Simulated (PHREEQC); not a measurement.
Synthetic water in mmol/kgw, 30 °C, pH 6.94, pe 10.7: Na 12.1; K 0.391; Ca 0.612; Mg 0.625; Cl 0.442; S(6) 5.09; Alkalinity (meq/kgw) 3.79; O(0) (counted as O atoms) 0.421; Ba 0.02; Sr 0.0659.

Valence states are taken as typed.

Equilibrium calculation in PHREEQC: ion-association model, phreeqc.dat.

Question: The ionic strength comes out as 0.0194 mol/kgw. What activity coefficients do Ca+2, HCO3-, Ba+2, Na+, SrHCO3+ get?

Answer: Ca+2 0.59, HCO3- 0.88, Ba+2 0.58, Na+ 0.87, SrHCO3+ 0.88.

This is a speciation only: nothing precipitates in the calculation. Examples of supersaturated solids here: Barite. Others may be too. Species that the database lacks are ignored.
